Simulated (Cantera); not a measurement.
A perfectly stirred reactor is fed with C2H6 : O2 : N2 = 0.0032 : 0.019 : 1 (molar parts), equivalence ratio 0.59, at 1.80 bar; it is held at 1525 K, and followed from long to short residence time.

Computed with Cantera and GRI-Mech 3.0 (53 species, 325 reactions).

Question: What does this change do: O2 0.019 to 0.0051 parts?

Answer: 
```csv
quantity,before,after
x(C2H6) at τ = 7.20 s,4.57e-8,1.09e-6
x(O2) at τ = 7.20 s,0.00761,3.36e-5
x(O) at τ = 7.20 s,3.57e-6,1.70e-9
x(HO2) at τ = 7.20 s,6.19e-8,2.71e-9
x(OH) at τ = 7.20 s,3.45e-5,7.35e-8
x(C2H6) at τ = 29.0 ms,1.55e-6,2.79e-5
x(O2) at τ = 29.0 ms,0.00773,0.000479
x(O) at τ = 29.0 ms,9.82e-5,2.59e-7
x(HO2) at τ = 29.0 ms,1.27e-6,1.28e-7
x(OH) at τ = 29.0 ms,0.000179,1.42e-6
```

Question: What does this change do: temperature 1525 to 1350 K?

Answer: 
```
quantity                  before    after
----------------------  --------  -------
x(C2H6) at τ = 7.20 s    4.57e-8  1.29e-7
x(O2) at τ = 7.20 s      0.00761  0.00762
x(O) at τ = 7.20 s       3.57e-6  1.83e-6
x(HO2) at τ = 7.20 s     6.19e-8  1.40e-7
x(OH) at τ = 7.20 s      3.45e-5  1.67e-5
x(C2H6) at τ = 29.0 ms   1.55e-6  3.99e-6
x(O2) at τ = 29.0 ms     0.00773  0.00787
x(O) at τ = 29.0 ms      9.82e-5  5.15e-5
x(HO2) at τ = 29.0 ms    1.27e-6  2.32e-6
x(OH) at τ = 29.0 ms    0.000179  8.88e-5
```
